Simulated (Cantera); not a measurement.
**Equilibrium for silicon carbide growth: SiF4 + CH4 + H2**

A closed system holds: 1 mol SiF4, 0.86 mol CH4, 140 mol H2.

These are equilibrium values from Cantera (NASA tables, ideal gas, pure condensed phases), not measurements of a reactor. Candidate condensed phases: C, C6H6, C7H8, C8H18, Si, SiC; 113 gas species. The tables' values for SiF2, SiF3 are old estimates. Equilibrium is a limit: real reactors are often held back by kinetics, nucleation or transport.

Q: Map the stable condensed phases over T = 925, 1075, 1225, 1375, 1525, 1675, 1825, 1975, 2125, 2275, 2425, 2575 K and P in Pa = 100, 320, 1000, 3200, 10000, 32000, 100000.

A: 
```
T in K \ P in Pa
            100    320   1000   3200  10000  32000 100000
   2575       A      A      A      A      A      A      A
   2425       A      A      A      A      A      A      B
   2275       A      A      A      A      B      B      B
   2125       C      C      D      B      B      B      B
   1975       D      D      D      D      D      D      D
   1825       D      D      D      D      D      D      D
   1675       D      D      D      D      D      D      D
   1525       D      D      D      D      D      D      D
   1375       D      D      D      D      D      D      D
   1225       D      D      D      D      D      D      A
   1075       D      D      D      D      C      A      A
    925       D      C      C      A      A      A      A
```
A: gas only; B: SiC; C: C; D: C + SiC.
